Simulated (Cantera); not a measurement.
A closed system holds: 1 mol Ti(NMe2)4, 0.22 mol NH3, 4.7 mol N2, held at 0.100 bar.

Method: chemical equilibrium by Gibbs-energy minimisation in Cantera with the NASA 1993 tables (ideal gas, pure condensed phases). Candidate condensed phases: C, C6H6, C7H8, C8H18, Ti, TiC, TiN; 93 gas species. The feed counts by its element totals alone. TiN, TiC: taken at fixed stoichiometry. Condensed phases not in the tables: solid solutions among these carbides, nitrides and lower oxides. The numbers say what is thermodynamically allowed, not how fast it happens.

x: gas mole fraction; n: condensed amount in mol.

| T (°C) | x H2 | x N2 | x CH4 | x HCN | x H | n C(graphite) | n TiN(s) | n TiC(s) |
|---|---|---|---|---|---|---|---|---|
| 777 | 0.658 | 0.339 | 0.00248 | 5.26e-6 | 2.08e-8 | 7.95 | 1.00 | 0 |
| 877 | 0.660 | 0.339 | 0.00102 | 1.98e-5 | 1.92e-7 | 7.98 | 1.00 | 0 |
| 977 | 0.661 | 0.339 | ___ | ___ | ___ | 7.99 | 1.00 | 0 |
| 1077 | 0.661 | 0.339 | ___ | ___ | ___ | 7.99 | 1.00 | 0 |
| 1177 | 0.661 | 0.338 | 0.000144 | 0.000347 | 2.43e-5 | 7.99 | 1.00 | 0 |
| 1277 | 0.661 | 0.338 | 8.88e-5 | 0.000703 | 8.10e-5 | 7.98 | 1.00 | 0 |
| 1377 | 0.643 | 0.355 | 5.50e-5 | 0.00132 | 0.000230 | 6.97 | 0 | 1.00 |
| 1477 | 0.642 | 0.355 | 3.77e-5 | 0.00228 | 0.000589 | 6.95 | 0 | 1.00 |

Question: Some entries are withheld; supply them.

Answer: 
- 1077, x CH4: 0.000252
- 1077, x HCN: 0.000154
- 1077, x H: 6.13e-6
- 977, x CH4: 0.000480
- 977, x HCN: 6.00e-5
- 977, x H: 1.24e-6
